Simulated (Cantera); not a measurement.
Feed: 1 mol CH3F, 1.3 mol F2, at 1623 K and 0.00580 bar.

Equilibrium computed with Cantera from the NASA thermochemical tables; the gas is ideal and each condensed phase is pure. Candidate condensed phases: C, C6H6, C7H8, C8H18; 95 gas species. Gases not in the tables: C2F6 and larger saturated fluorocarbons. Rates play no part.

Base state: HF 0.952, CF4 0.0472, CF2 0.000663, F 0.000300, CF3 4.56e-5 (mole fractions); condensed: C(graphite).

Q: What changes in the equilibrium state with this change: 0.07 mol Cl2 added?

A: 
```
species           before     after
----------------  ------  --------
HF                 0.952     0.909
CF4               0.0472    0.0474
Cl                     0    0.0338
HCl                    0   0.00811
Cl2                    0  0.000419
CClF3                  0   7.86e-5
C(graphite), mol   0.849     0.842
```

Q: What changes in the equilibrium state with this change: F2 from 1.3 to 0.013 mol?

A: 
```tsv
species	before	after
HF	0.952	0.510
H2	3.23e-8	0.490
H	1.63e-7	0.000635
CF4	0.0472	<1e-9
CF2	0.000663	<1e-9
CF3	4.56e-5	<1e-9
C2H2 (acetylene)	<1e-9	1.71e-5
F	0.000300	4.12e-8
C(graphite), mol	0.849	1.000
```

Q: What changes in the equilibrium state with this change: CH3F replaced by CHF3?

A: 
```tsv
species	before	after
HF	0.952	0.385
CF4	0.0472	0.385
F	0.000300	0.231
CF2	0.000663	9.12e-9
F2	<1e-9	1.50e-5
CF3	4.56e-5	4.82e-7
C(graphite), mol	0.849	0
```
